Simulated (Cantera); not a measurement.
# Dilute partial oxidation

An isothermal, constant-pressure homogeneous reactor starts with CH4 : O2 : N2 = 0.065 : 0.0042 : 1 (molar parts), at 1175 K and 10.0 bar.

Computed with Cantera and GRI-Mech 3.0 (53 species, 325 reactions). GRI-Mech 3.0 stops at C3 and has no aromatics, soot or wall deposition, so with more carbon than oxygen in the feed, carbon stays in small species such as C2H2 where larger ones or solid carbon would form.

```json
[
 {"t (s)": "0.000400", "x CH4": "0.0608", "x O2": "0.00393", "x H2O2": "2.02e-9", "x NO2": "<1e-12", "x CH2": "<1e-12", "x CH2O": "2.68e-9"},
 {"t (s)": "0.00155", "x CH4": "0.0608", "x O2": "0.00393", "x H2O2": "2.30e-9", "x NO2": "<1e-12", "x CH2": "<1e-12", "x CH2O": "5.63e-8"},
 {"t (s)": "0.00598", "x CH4": "0.0608", "x O2": "0.00393", "x H2O2": "2.13e-9", "x NO2": "<1e-12", "x CH2": "<1e-12", "x CH2O": "4.40e-7"},
 {"t (s)": "0.0231", "x CH4": "0.0608", "x O2": "0.00393", "x H2O2": "2.28e-9", "x NO2": "<1e-12", "x CH2": "<1e-12", "x CH2O": "1.92e-6"},
 {"t (s)": "0.0894", "x CH4": "0.0608", "x O2": "0.00391", "x H2O2": "2.80e-9", "x NO2": "<1e-12", "x CH2": "<1e-12", "x CH2O": "6.81e-6"},
 {"t (s)": "0.346", "x CH4": "0.0606", "x O2": "0.00386", "x H2O2": "4.06e-9", "x NO2": "<1e-12", "x CH2": "<1e-12", "x CH2O": "1.64e-5"},
 {"t (s)": "1.34", "x CH4": "0.0599", "x O2": "0.00354", "x H2O2": "6.22e-9", "x NO2": "<1e-12", "x CH2": "1.56e-12", "x CH2O": "2.31e-5"},
 {"t (s)": "5.17", "x CH4": "0.0557", "x O2": "0.000864", "x H2O2": "3.87e-9", "x NO2": "1.20e-12", "x CH2": "2.59e-11", "x CH2O": "1.63e-5"},
 {"t (s)": "20.0", "x CH4": "0.0542", "x O2": "4.54e-6", "x H2O2": "8.91e-12", "x NO2": "<1e-12", "x CH2": "<1e-12", "x CH2O": "1.17e-7"}
]
```
x: mole fraction; the columns are a selection and need not sum to one.

Equilibrium at this temperature and pressure: CH4 0.0446, O2 <1e-12, H2O2 <1e-12, NO2 <1e-12, CH2 <1e-12, CH2O 9.69e-10 (gas phase only).
